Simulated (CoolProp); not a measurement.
CF3OCH3 (HFE-143m) at 330.49 K and 0.702 MPa is compressed adiabatically to 3.27 MPa with isentropic efficiency 0.75. Each further row changes one setting.

The numbers come from the reference Helmholtz-energy equation of state, Akasaka 2012 in CoolProp.

```json
[
 {"case": "as stated", "work (kJ/kg)": "47.7", "final temperature (K)": "403.6", "final density (kg/m³)": "142"},
 {"case": "efficiency 1", "work (kJ/kg)": "35.8", "final temperature (K)": "395.9", "final density (kg/m³)": "153"},
 {"case": "efficiency 0.65", "work (kJ/kg)": "55.1", "final temperature (K)": "408.5", "final density (kg/m³)": "137"}
]
```
